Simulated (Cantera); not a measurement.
Standard-state values (1 bar) from the NASA 1993 polynomials, evaluated with Cantera. Values are per mole of reaction as written; species without (g) are pure solids or liquids, kept so even where they would boil at 1 bar. FeS: taken at fixed stoichiometry.

Task: Between 700 and 950 K, where is each reaction favourable under standard conditions?
- 2 FeS + CS2(g) ⇌ C + 2 FeS2

Result: 
- 2 FeS + CS2(g) ⇌ C + 2 FeS2: ΔG° is -74 kJ at 700 K and -3 kJ at 950 K; it stays negative (K > 1). ΔH° is -273 kJ and ΔS° -284 J/K at 950 K.
